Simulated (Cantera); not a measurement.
What does this Cantera script print?

```python
import numpy as np
import cantera as ct

gas = ct.Solution("gri30.yaml")


def delay(T, t_max=10):
    gas.TPX = T, 65000, {'C2H4': 1, 'O2': 6.38, 'N2': 34.5}
    reactor = ct.IdealGasReactor(gas, clone=False)
    net = ct.ReactorNet([reactor])
    net.rtol, net.atol = 1e-8, 1e-16
    while net.time < t_max:
        t_old, T_old = net.time, reactor.T
        net.step()
        if reactor.T > T + 400:  # ignition: a rise of 400 K
            return t_old + (T + 400 - T_old) / (reactor.T - T_old) * (net.time - t_old)
    return np.nan


taus = []
for T in [1300, 1400, 1500, 1600, 1700, 1800, 1900, 2000]:
    taus.append(delay(T))
    print(f"T0 = {T:6g} K   tau = {taus[-1]:.4e} s")
```

Output:

```
T0 =   1300 K   tau = 2.0734e-04 s
T0 =   1400 K   tau = 1.1948e-04 s
T0 =   1500 K   tau = 7.7843e-05 s
T0 =   1600 K   tau = 5.4518e-05 s
T0 =   1700 K   tau = 4.0098e-05 s
T0 =   1800 K   tau = 3.0574e-05 s
T0 =   1900 K   tau = 2.4022e-05 s
T0 =   2000 K   tau = 1.9625e-05 s
```

Model: GRI-Mech 3.0 (53 species, 325 reactions), integrated in Cantera. GRI-Mech 3.0 was tuned for natural gas; its chemistry of ethylene as a main component is partial and can be far from experiment. Where the delays flatten at high temperature, the 400 K rule measures the pace of heat release, not the induction time.
